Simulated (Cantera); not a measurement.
## (CH3)2SiCl2 + C2H4 + H2 (silicon carbide growth)

Feed: 1 mol (CH3)2SiCl2, 0.0087 mol C2H4, 2 mol H2.

These are equilibrium values from Cantera (NASA tables, ideal gas, pure condensed phases), not measurements of a reactor. Candidate condensed phases: C, C6H6, C7H8, C8H18, Si, SiC; 109 gas species. The feed counts by its element totals alone. The tables' values for SiCl3 are old estimates. Kinetics and transport are ignored.

Task: Map the stable condensed phases over T = 1827, 1852, 1877, 1902, 1927, 1952, 1977, 2002, 2027, 2052, 2077, 2102 °C and P in Pa = 100, 220, 460, 1000, 2200, 4600, 10000, 22000, 46000, 100000.

Result: 
```
T in °C \ P in Pa
            100    220    460   1000   2200   4600  10000  22000  46000 100000
   2102       A      A      B      B      B      B      B      B      B      B
   2077       A      A      B      B      B      B      B      B      B      B
   2052       A      A      B      B      B      B      B      B      B      B
   2027       A      B      B      B      B      B      B      B      B      B
   2002       A      B      B      B      B      B      B      B      B      B
   1977       B      B      B      B      B      B      B      B      B      B
   1952       B      B      B      B      B      B      B      B      B      B
   1927       B      B      B      B      B      B      B      B      B      B
   1902       B      B      B      B      B      B      B      B      B      B
   1877       B      B      B      B      B      B      B      B      B      B
   1852       B      B      B      B      B      B      B      B      B      B
   1827       B      B      B      B      B      B      B      B      B      B
```
A: C; B: C + SiC.
